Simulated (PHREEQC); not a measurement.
Synthetic water in mg/L, 25 °C, pH 5.61, pe 0:

```csv
constituent,mg/L
Na,0.0486
K,0.0112
Ca,0.0719
Mg,0.0673
Cl,0.151
S(6) as SO4,0.121
Alkalinity as HCO3,0.271
N(-3) as NH4,0.000346
Ba,0.0013
```

Valence states are taken as typed.

All values are PHREEQC results (ion-association model, phreeqc.dat), not measurements.

Each row changes one thing in this solution. No solid was allowed to form.

```csv
case,ionic strength (mol/kgw),CO2 (mol/kgw),HCO3- (mol/kgw),MgSO4 (mol/kgw),CaSO4 (mol/kgw),HSO4- (mol/kgw),SI of Barite (BaSO4),SI of Gypsum (CaSO4:2H2O)
as made,1.97e-5,3.79e-5,6.90e-6,7.83e-10,3.85e-10,2.96e-10,-4.10,-7.08
K from 0.0112 to 0.0224 mg/L,1.98e-5,3.79e-5,6.90e-6,7.83e-10,3.85e-10,2.96e-10,-4.10,-7.08
Na from 0.0486 to 0.0972 mg/L,2.07e-5,3.79e-5,6.90e-6,7.82e-10,3.85e-10,2.96e-10,-4.10,-7.08
pH from 5.61 to 6.61 at the same alkalinity,1.75e-5,2.55e-6,4.64e-6,7.85e-10,3.86e-10,2.96e-11,-4.10,-7.08
all concentrations times 4 at the same typed pH,7.12e-5,0.000110,2.02e-5,1.20e-8,5.92e-9,1.16e-9,-2.91,-5.90
```

Complexes and solids missing from the database can't appear.
